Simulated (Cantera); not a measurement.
Reactions in the system H-N-Nb-O

Source: NASA polynomial tables (part measured, part estimated), evaluated in Cantera. Values are per mole of reaction as written; species without (g) are pure solids or liquids, kept so even where they would boil at 1 bar. NbO: taken at fixed stoichiometry.

H2O(g) + NbO ⇌ NbO2 + 2 H(g)

| T (K) | ΔH° (kJ) | ΔS° (J/K) | ΔG° (kJ) | log10 K | condensed phases |
|---|---|---|---|---|---|
| 2100 | 351.7 | 105.7 | 129.7 | -3.23 | NbO(s), NbO2(s) |
| 2150 | 352.2 | 106.0 | 124.4 | -3.02 | NbO(s), NbO2(s) |
| 2200 | 445.0 | 148.6 | 118.1 | -2.80 | NbO(s), NbO2(l) |
| 2250 | 360.7 | 110.4 | 112.2 | -2.60 | NbO(l), NbO2(l) |
| 2300 | 361.6 | 110.9 | 106.6 | -2.42 | NbO(l), NbO2(l) |
| 2350 | 362.6 | 111.3 | 101.1 | -2.25 | NbO(l), NbO2(l) |
| 2400 | 363.5 | 111.7 | 95.5 | -2.08 | NbO(l), NbO2(l) |
| 2450 | 364.5 | 112.1 | 89.9 | -1.92 | NbO(l), NbO2(l) |
| 2500 | 365.4 | 112.4 | 84.3 | -1.76 | NbO(l), NbO2(l) |
| 2550 | 366.3 | 112.8 | 78.7 | -1.61 | NbO(l), NbO2(l) |
| 2600 | 367.2 | 113.1 | 73.0 | -1.47 | NbO(l), NbO2(l) |

2 Nb + 5 N2O(g) ⇌ Nb2O5 + 10 N(g)

| T (K) | ΔH° (kJ) | ΔS° (J/K) | ΔG° (kJ) | log10 K |
|---|---|---|---|---|
| 2100 | 2628.5 | 683.7 | 1192.7 | -29.67 |
| 2150 | 2632.2 | 685.4 | 1158.5 | -28.14 |
| 2200 | 2635.8 | 687.1 | 1124.2 | -26.69 |
| 2250 | 2639.2 | 688.7 | 1089.8 | -25.30 |
| 2300 | 2642.7 | 690.2 | 1055.3 | -23.97 |
| 2350 | 2646.0 | 691.6 | 1020.8 | -22.69 |
| 2400 | 2649.2 | 692.9 | 986.1 | -21.46 |
| 2450 | 2652.4 | 694.2 | 951.5 | -20.28 |
| 2500 | 2655.4 | 695.5 | 916.7 | -19.15 |
| 2550 | 2658.4 | 696.7 | 881.9 | -18.06 |
| 2600 | 2661.2 | 697.8 | 847.0 | -17.02 |
